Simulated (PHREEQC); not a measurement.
0.11 mol of Pyrite (FeS2) reacts with 1 kg of water holding 0.028 mol CaCl2 and 0.088 mol KCl at 25 °C by the database's rate law, with log area 1.4 (m² per mol), exponents 0.67, 0.5 (O2) and -0.11 (H+). Oxygen alone is held at its pressure in air (log pO2 = -0.68). No CO2 enters from the air. Precipitation was switched off in this run.

The numbers come from PHREEQC with the ion-association model, phreeqc.dat.

Predict pH at time (s) = 9510, 379000, 1510000.


| time (s) | pH |
|---|---|
| 9510 | 4.66 |
| 379000 | 3.38 |
| 1510000 | 2.94 |

Along this series the solution becomes supersaturated in solids that the run did not let form, among them Fe(OH)3(a), Jarosite-K.
